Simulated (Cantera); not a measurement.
What does this Cantera script print?

```python
import numpy as np
import cantera as ct

gas = ct.Solution("gri30.yaml")
gas.TPX = 398, 410000, {'C2H4': 1, 'O2': 2.14, 'N2': 8.06}
inlet = ct.Reservoir(gas, clone=True)
gas.equilibrate("HP")  # start burning
reactor = ct.IdealGasConstPressureReactor(gas, energy="on", clone=False)
exhaust = ct.Reservoir(gas, clone=True)
tau = [0.15, 0.063, 0.026, 0.011, 0.0044, 0.0018, 0.00075, 0.00031, 0.00013, 5.3e-05, 2.2e-05, 9e-06][0]
for a, b in ((inlet, reactor), (reactor, exhaust)):
    ct.MassFlowController(a, b, mdot=lambda t: reactor.mass / tau)
net = ct.ReactorNet([reactor])
show = ['C2H4', 'O2', 'CO2', 'N2O', 'H2O', 'CH4', 'CO']

rows = []
print(f"{'tau/s':>10s}{'T/K':>9s}" + "".join(f"{s:>11s}" for s in show))
for tau in [0.15, 0.063, 0.026, 0.011, 0.0044, 0.0018, 0.00075, 0.00031, 0.00013, 5.3e-05, 2.2e-05, 9e-06]:
    net.initial_time = 0.0
    net.advance(30 * tau)
    before = gas.X
    net.advance(40 * tau)
    drift = np.max(np.abs(gas.X - before) / (gas.X + 1e-9))
    rows.append([gas.T, *gas[show].X, drift])
    print(f"{tau:10.3e}{gas.T:9.1f}" + "".join(f"{x:11.3e}" for x in gas[show].X))
```

It prints:

```
     tau/s      T/K       C2H4         O2        CO2        N2O        H2O        CH4         CO
 1.500e-01   2322.2  5.556e-07  3.257e-05  6.129e-02  1.740e-08  1.267e-01  3.028e-06  1.043e-01
 6.300e-02   2320.0  1.194e-06  5.174e-05  6.128e-02  2.146e-08  1.265e-01  5.341e-06  1.043e-01
 2.600e-02   2316.2  2.467e-06  8.963e-05  6.125e-02  2.887e-08  1.263e-01  8.147e-06  1.042e-01
 1.100e-02   2310.3  4.748e-06  1.576e-04  6.121e-02  4.039e-08  1.259e-01  1.067e-05  1.041e-01
 4.400e-03   2301.0  9.177e-06  2.898e-04  6.111e-02  5.811e-08  1.252e-01  1.280e-05  1.040e-01
 1.800e-03   2287.7  1.721e-05  5.243e-04  6.091e-02  8.067e-08  1.244e-01  1.472e-05  1.039e-01
 7.500e-04   2269.6  3.224e-05  9.323e-04  6.054e-02  1.064e-07  1.232e-01  1.745e-05  1.038e-01
 3.100e-04   2245.2  6.285e-05  1.661e-03  5.984e-02  1.336e-07  1.218e-01  2.279e-05  1.039e-01
 1.300e-04   2213.6  1.284e-04  2.963e-03  5.849e-02  1.572e-07  1.202e-01  3.421e-05  1.042e-01
 5.300e-05   2167.5  2.960e-04  5.645e-03  5.556e-02  1.689e-07  1.185e-01  6.307e-05  1.052e-01
 2.200e-05   2086.8  8.134e-04  1.200e-02  4.871e-02  1.471e-07  1.163e-01  1.538e-04  1.078e-01
 9.000e-06    398.0  8.929e-02  1.911e-01  1.053e-15  5.484e-21  4.263e-15  1.788e-16  4.533e-15
```

Computed with Cantera and GRI-Mech 3.0 (53 species, 325 reactions). GRI-Mech 3.0 was tuned for natural gas; its chemistry of ethylene as a main component is partial and can be far from experiment.
